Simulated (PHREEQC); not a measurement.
PHREEQC input (ion-association model, phreeqc.dat):

```
SOLUTION 1
  temp 15
  units mmol/kgw
  pH 7 charge
  N(5) 72
  Sr 36
  Cl 39
  K 39
END
```

Output (species under 1e-08 mol/kgw left out):

```
Initial solution 1.

-----------------------------Solution composition------------------------------

	Elements           Molality       Moles

	Cl                3.900e-02   3.900e-02
	K                 3.900e-02   3.900e-02
	N(5)              7.200e-02   7.200e-02
	Sr                3.600e-02   3.600e-02

----------------------------Description of solution----------------------------

                                       pH  =   7.122      Charge balance
                                       pe  =   4.000
    Specific Conductance (µS/cm,  15°C)  = 9194
                        Density (g/cm³)  =   1.00709
                               Volume (L)  =   1.00341
                        Activity of water  =   0.997
                 Ionic strength (mol/kgw)  =   1.470e-01
                       Mass of water (kg)  =   1.000e+00
                 Total alkalinity (eq/kg)  =  -1.022e-17
                       Temperature (°C)  =  15.00
                  Electrical balance (eq)  =  -1.648e-13
 Percent error, 100*(Cat-|An|)/(Cat+|An|)  =  -0.00
                               Iterations  =   4
                                  Total H  = 1.110124e+02
                                  Total O  = 5.572222e+01

----------------------------Distribution of species----------------------------

                                               Log       Log       Log    mole V
   Species          Molality    Activity  Molality  Activity     Gamma  cm³/mol

   H+              9.296e-08   7.549e-08    -7.032    -7.122    -0.090      0.00
   OH-             8.150e-08   5.990e-08    -7.089    -7.223    -0.134     -4.16
   H2O             5.551e+01   9.968e-01     1.744    -0.001     0.000     18.03
Cl            3.900e-02
   Cl-             3.900e-02   2.893e-02    -1.409    -1.539    -0.130     17.98
K             3.900e-02
   K+              3.900e-02   2.881e-02    -1.409    -1.540    -0.131      8.91
N(5)          7.200e-02
   NO3-            7.200e-02   5.218e-02    -1.143    -1.282    -0.140     28.70
Sr            3.600e-02
   Sr+2            3.600e-02   1.289e-02    -1.444    -1.890    -0.446    -16.87
   SrOH+           1.146e-08   8.732e-09    -7.941    -8.059    -0.118     (0)

------------------------------Saturation indices-------------------------------

  Phase               SI** log IAP   log K(288 K,   1 atm)

  H2(g)           -22.28    -25.35   -3.07  H2
  H2O(g)           -1.77     -0.00    1.77  H2O
  O2(g)           -42.21    -45.02   -2.81  O2
  Sylvite          -3.93     -3.08    0.85  KCl

**For a gas, SI = log10(fugacity). Fugacity = pressure * phi / 1 atm.
  For ideal gases, phi = 1.
```

Precipitation was switched off in this run. Complexes and solids missing from the database can't appear. Rows of some solids may be left out of the saturation table. The pe isn't typed and stays at its default of 4, so the indices of metals, sulfur and redox gases mean little. Solids whose constants lack an enthalpy keep their 25 °C log K in the table.
